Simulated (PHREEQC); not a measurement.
**Geothermal or formation water: speciation**

Synthetic water in mg/kgw, 80 °C, pH 8.37: Na 2840; K 1510; Ca 156; Mg 38.7; Cl 6390; S(6) as SO4 99.9; Alkalinity as HCO3 49.6; Si as SiO2 18.5.

Valence states are taken as typed.

Equilibrium calculation in PHREEQC: Pitzer model, pitzer.dat.

Give the saturation index SI = log(IAP/K) of Halite (NaCl), Sylvite (KCl), Gypsum (CaSO4:2H2O), before anything precipitates. Which could form?

Halite -3.55; Sylvite -3.73; Gypsum -1.90. All of them are undersaturated. (pH 8.37.)

Away from 25 °C the constants follow the database's enthalpies or fits; those with neither stay at their 25 °C values.

A positive SI says that a solid can form, not how fast.
